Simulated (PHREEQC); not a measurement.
Part of a PHREEQC output (ion-association model, phreeqc.dat) (species under 1e-09 mol/kgw left out):

```
Initial solution 1.

-----------------------------Solution composition------------------------------

	Elements           Molality       Moles

	Na                7.600e-04   7.600e-04
	S(6)              4.480e-03   4.480e-03
	Zn                4.100e-03   4.100e-03

----------------------------Description of solution----------------------------

                                       pH  =   5.215      Charge balance
                                       pe  =   4.000
    Specific Conductance (µS/cm,  80°C)  = 1854
                        Density (g/cm³)  =   0.97249
                               Volume (L)  =   1.02902
                        Activity of water  =   1.000
                 Ionic strength (mol/kgw)  =   1.276e-02
                       Mass of water (kg)  =   1.000e+00
                 Total alkalinity (eq/kg)  =   4.726e-13
                       Temperature (°C)  =  80.00
                  Electrical balance (eq)  =   3.746e-12
 Percent error, 100*(Cat-|An|)/(Cat+|An|)  =   0.00
                               Iterations  =   6
                                  Total H  = 1.110125e+02
                                  Total O  = 5.552415e+01

----------------------------Distribution of species----------------------------

                                               Log       Log       Log    mole V
   Species          Molality    Activity  Molality  Activity     Gamma  cm³/mol

   H+              6.805e-06   6.093e-06    -5.167    -5.215    -0.048      0.00
   OH-             4.822e-08   4.230e-08    -7.317    -7.374    -0.057     -4.52
   H2O             5.551e+01   9.999e-01     1.744    -0.000     0.000     18.54
Na            7.600e-04
   Na+             7.501e-04   6.612e-04    -3.125    -3.180    -0.055      0.20
   NaSO4-          9.939e-06   8.788e-06    -5.003    -5.056    -0.053      9.85
S(6)          4.480e-03
   SO4-2           3.257e-03   1.976e-03    -2.487    -2.704    -0.217     15.48
   ZnSO4           1.164e-03   1.167e-03    -2.934    -2.933     0.001     16.79
   Zn(SO4)2-2      2.191e-05   1.311e-05    -4.659    -4.883    -0.223     13.27
   NaSO4-          9.939e-06   8.788e-06    -5.003    -5.056    -0.053      9.85
   HSO4-           5.453e-06   4.796e-06    -5.263    -5.319    -0.056     41.39
Zn            4.100e-03
   Zn+2            2.902e-03   1.762e-03    -2.537    -2.754    -0.217    -28.31
   ZnSO4           1.164e-03   1.167e-03    -2.934    -2.933     0.001     16.79
   Zn(SO4)2-2      2.191e-05   1.311e-05    -4.659    -4.883    -0.223     13.27
   ZnOH+           1.221e-05   1.074e-05    -4.913    -4.969    -0.056     (0)

------------------------------Saturation indices-------------------------------

  Phase               SI** log IAP   log K(353 K,   1 atm)

  H2(g)           -18.65    -21.78   -3.13  H2
  H2O(g)           -0.33     -0.00    0.33  H2O
  O2(g)           -30.73    -33.83   -3.11  O2
  Zn(OH)2(e)       -3.82      7.68   11.50  Zn(OH)2

**For a gas, SI = log10(fugacity). Fugacity = pressure * phi / 1 atm.
  For ideal gases, phi = 1.
```

**Question.** What share of the Zn does its main species hold, and what mean charge does dissolved Zn carry?

**Answer.** Zn+2 holds 71 % of the Zn; over all its species the charge per Zn is 1.41.

This is a speciation only: nothing precipitates in the calculation. Constants without temperature data keep their 25 °C values here. Rows of some solids may be left out of the saturation table. The pe isn't typed and stays at its default of 4, so the indices of metals, sulfur and redox gases mean little. Solids whose constants lack an enthalpy keep their 25 °C log K in the table.
